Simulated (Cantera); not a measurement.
Predominance diagram of Cr at 1175 K against the partial pressures of O₂ and N₂ (log10, bar). Standard-state values (1 bar) from the NASA 1993 polynomials, evaluated with Cantera. Candidates: Cr(s), CrN(s), Cr₂N(s), Cr₂O₃(s). Only these pure phases compete in this equilibrium. 

**Question.** Which phase is stable at these pairs, and which metal-bearing vapour leads over it? (-20.5, -14.4); (-23.9, -15.7); (-5.1, -1.3); (0, 0); (-8.5, -6.5); (-8.5, -14.4); (-22.2, -7.8)

**Answer.** 
```csv
log p(O₂),log p(N₂),phase,chief vapour,log p (bar)
-20.5,-14.4,Cr₂O₃(s),Cr,-13.0
-23.9,-15.7,Cr₂O₃(s),Cr,-10.4
-5.1,-1.3,Cr₂O₃(s),CrO₃,-12.7
0,0,Cr₂O₃(s),CrO₃,-8.9
-8.5,-6.5,Cr₂O₃(s),CrO₂,-15.3
-8.5,-14.4,Cr₂O₃(s),CrO₂,-15.3
-22.2,-7.8,Cr₂O₃(s),Cr,-11.7
```
